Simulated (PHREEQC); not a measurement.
Acid mine or pickling water: speciation

A made-up water analysis in mmol/kgw, 20 °C, pH 1.85, pe 8.9: Na 9.17; K 2.94; Ca 3.25; Mg 0.806; Cl 3.32; S(6) 22.9; Ba 0.02; Si 0.0423; Fe(3) 0.0329; Zn 0.0134; N(5) 0.0578.

Valence states are taken as typed.

Model: ion-association model, phreeqc.dat, run in PHREEQC.

This is a speciation only: nothing precipitates in the calculation.

**Question.** Predict the ionic strength, specific conductance, density.

**Answer.** ionic strength 0.0507 mol/kgw; specific conductance 7080 µS/cm; density 1.000 g/cm³.

**Question.** In which forms is Ca present?

**Answer.** Ca+2 66 %, CaSO4 31 %, CaHSO4+ 3.3 % of the Ca.

Examples of supersaturated solids here: Barite, Hematite (slow to form). Others may be too. Complexes and solids missing from the database can't appear.
